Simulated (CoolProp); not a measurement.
A single-stage vapour-compression cycle with 1-butene: evaporating at 285.15 K (dew point), condensing at 306.15 K (bubble point), superheat 2 K, subcooling 5 K, compressor efficiency 0.9, no pressure losses. Each further row changes one setting.

Computed with CoolProp (reference Helmholtz-energy equation of state, Lemmon 2005). It is a short technical equation, of lower accuracy than the large ones.

```json
[
 {"case": "as stated", "cooling COP": "11.6", "pressure ratio": "1.92", "discharge temperature (K)": "310.2", "refrigerating effect (kJ/kg)": "341", "volumetric capacity (kJ/m³)": "1680"},
 {"case": "evaporating temperature 290.15 K", "cooling COP": "15.8", "pressure ratio": "1.63", "discharge temperature (K)": "309.5", "refrigerating effect (kJ/kg)": "347", "volumetric capacity (kJ/m³)": "2000"},
 {"case": "condensing temperature 301.15 K", "cooling COP": "15.5", "pressure ratio": "1.66", "discharge temperature (K)": "304.9", "refrigerating effect (kJ/kg)": "352", "volumetric capacity (kJ/m³)": "1740"},
 {"case": "subcooling 10 K", "cooling COP": "12.0", "pressure ratio": "1.92", "discharge temperature (K)": "310.2", "refrigerating effect (kJ/kg)": "352", "volumetric capacity (kJ/m³)": "1740"},
 {"case": "superheat 12 K", "cooling COP": "11.7", "pressure ratio": "1.92", "discharge temperature (K)": "320.1", "refrigerating effect (kJ/kg)": "357", "volumetric capacity (kJ/m³)": "1690"},
 {"case": "compressor efficiency 0.8", "cooling COP": "10.3", "pressure ratio": "1.92", "discharge temperature (K)": "312.3", "refrigerating effect (kJ/kg)": "341", "volumetric capacity (kJ/m³)": "1680"}
]
```
